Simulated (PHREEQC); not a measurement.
PHREEQC input (ion-association model, phreeqc.dat):

```
SOLUTION 1
  temp 25
  units mmol/kgw
  pH 7 charge
END
USE solution 1
INCREMENTAL_REACTIONS true
KINETICS 1
  Pyrite
    -m0 1.2
    -parms -0.1 0.67 0.5 -0.11
  -steps 8000 4700 7400 11700 18700 29500 47000 74000 117000 187000 295000 470000 740000 1.17e+06 1.87e+06 2.95e+06
  -cvode true
EQUILIBRIUM_PHASES 1
  O2(g) -0.68 10
SELECTED_OUTPUT 1
  -reset false
  -pH true
  -pe true
  -ionic_strength true
  -water true
  -kinetic_reactants Pyrite
  -totals Fe S Fe(2) Fe(3) S(-2) S(6)
  -molalities H+ Fe+2 SO4-2 OH- O2 HSO4- S-2 HS- H2S FeOH+
    Fe(OH)3- FeSO4 FeHSO4+ Fe(HS)2 Fe(HS)3- Fe+3 FeOH+2 Fe(OH)2+ Fe(OH)3 Fe(OH)4-
    Fe(OH)2 Fe2(OH)2+4 Fe3(OH)4+5 FeSO4+ FeHSO4+2 Fe(SO4)2-
  -saturation_indices Pyrite Fe(OH)3(a)
PRINT
  -reset false
END
```

Selected output (columns that matter, 9 of 16 rows; time (s) added in front):

```
time (s)	pH	mu	Fe	S	m_H+	m_SO4-2	m_OH-	m_HSO4-	m_Fe+3	m_FeOH+2	si_Pyrite	si_Fe(OH)3(a)	k_Pyrite	dk_Pyrite
8000	5.0257	1.9127e-05	3.1748e-06	6.3496e-06	9.4728e-06	6.3438e-06	1.0794e-09	5.7248e-09	1.3176e-10	8.8012e-08	-235.94	0.2861	1.2	-3.1748e-06
20100	4.6716	4.4203e-05	7.3015e-06	1.4603e-05	2.1465e-05	1.4573e-05	4.7887e-10	2.949e-08	1.5366e-09	4.4838e-07	-233.82	0.2804	1.2	-2.4802e-06
50500	4.3232	0.00010268	1.6795e-05	3.3591e-05	4.8066e-05	3.3436e-05	2.1554e-10	1.4913e-07	1.6871e-08	2.1652e-06	-231.74	0.2605	1.2	-5.7414e-06
127000	3.9852	0.00024035	3.8687e-05	7.7374e-05	0.00010529	7.6531e-05	9.9582e-11	7.3003e-07	1.6606e-07	9.5109e-06	-229.73	0.2167	1.2	-1.3226e-05
318000	3.6658	0.00056103	8.8933e-05	0.00017787	0.00022153	0.00017265	4.8178e-11	3.344e-06	1.3451e-06	3.544e-05	-227.86	0.1337	1.1999	-3.0287e-05
505000	3.5145	0.00085295	0.00013546	0.00027091	0.00031567	0.00025721	3.4208e-11	6.9348e-06	3.4817e-06	6.3054e-05	-226.99	0.0708	1.1999	-4.6522e-05
1.27e+06	3.239	0.0018685	0.00031476	0.00062953	0.00060334	0.00054211	1.8417e-11	2.6382e-05	1.7379e-05	0.00015682	-225.48	-0.11	1.1997	-0.00010864
3.18e+06	2.9947	0.0037229	0.0007335	0.001467	0.0010757	0.0010545	1.069e-11	8.5435e-05	5.7179e-05	0.000274	-224.26	-0.3871	1.1993	-0.00025331
8e+06	2.7514	0.0070435	0.001725	0.0034499	0.0019182	0.001978	6.2466e-12	0.00026318	0.00013789	0.0003489	-223.23	-0.806	1.1983	-0.00059918
```

Along this series the solution becomes supersaturated in solids that the run did not let form, among them Fe(OH)3(a). Species that the database lacks are ignored.
